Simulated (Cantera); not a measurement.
Standard-state values (1 bar) from the NASA 1993 polynomials, evaluated with Cantera. Values are per mole of reaction as written; species without (g) are pure solids or liquids, kept so even where they would boil at 1 bar. VN, VO: taken at fixed stoichiometry.

2 VO + N2O(g) = N2(g) + V2O3

| T (K) | ΔH° (kJ) | ΔS° (J/K) | ΔG° (kJ) | log10 K | condensed phases |
|---|---|---|---|---|---|
| 2025 | -444.1 | -11.5 | -420.8 | 10.85 | VO(s), V2O3(s) |
| 2050 | -444.3 | -11.6 | -420.5 | 10.71 | VO(s), V2O3(s) |
| 2075 | -552.9 | -64.3 | -419.5 | 10.56 | VO(l), V2O3(s) |
| 2100 | -552.4 | -64.0 | -417.9 | 10.40 | VO(l), V2O3(s) |
| 2125 | -551.8 | -63.8 | -416.3 | 10.23 | VO(l), V2O3(s) |
| 2150 | … | … | … | … | VO(l), V2O3(s) |
| 2175 | -550.6 | -63.2 | -413.2 | 9.92 | VO(l), V2O3(s) |
| 2200 | … | … | … | … | VO(l), V2O3(s) |
| 2225 | … | … | … | … | VO(l), V2O3(s) |
| 2250 | … | … | … | … | VO(l), V2O3(s) |

Problem. Fill in the missing entries.

Solution. 
- 2150, ΔH° (kJ): -551.2
- 2150, ΔS° (J/K): -63.5
- 2150, ΔG° (kJ): -414.8
- 2150, log10 K: 10.08
- 2200, ΔH° (kJ): -550.0
- 2200, ΔS° (J/K): -62.9
- 2200, ΔG° (kJ): -411.6
- 2200, log10 K: 9.77
- 2225, ΔH° (kJ): -549.4
- 2225, ΔS° (J/K): -62.6
- 2225, ΔG° (kJ): -410.0
- 2225, log10 K: 9.63
- 2250, ΔH° (kJ): -548.7
- 2250, ΔS° (J/K): -62.3
- 2250, ΔG° (kJ): -408.5
- 2250, log10 K: 9.48
